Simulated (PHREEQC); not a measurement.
## Hard or scaling water (model solution)

A solution holds 0.0069 mol/kgw SrCl2, 0.0048 mol/kgw Na2SO4 and 0.27 mol/kgw MgSO4, at 87 °C. Closed to the air; pH follows from the charge balance.

All values are PHREEQC results (ion-association model, phreeqc.dat), not measurements.

```yaml
ionic_strength: 0.274 mol/kgw
activity_of_water: 0.994
specific_conductance: 29100 µS/cm
density: 0.999 g/cm³
```

| species | molality | activity | log γ |
|---|---|---|---|
| MgSO4 | 0.206 | 0.220 | 0.027 |
| SO4-2 | 0.0641 | 0.0142 | -0.655 |
| Mg+2 | 0.0639 | 0.0176 | -0.560 |
| Cl- | 0.0138 | 0.00911 | -0.180 |
| Na+ | 0.00874 | 0.00613 | -0.154 |
| SrSO4 | 0.00377 | 0.00402 | 0.027 |

This is a speciation only: nothing precipitates in the calculation. Examples of supersaturated solids here: Celestite. Others may be too. Away from 25 °C the constants follow the database's enthalpies or fits; those with neither stay at their 25 °C values.
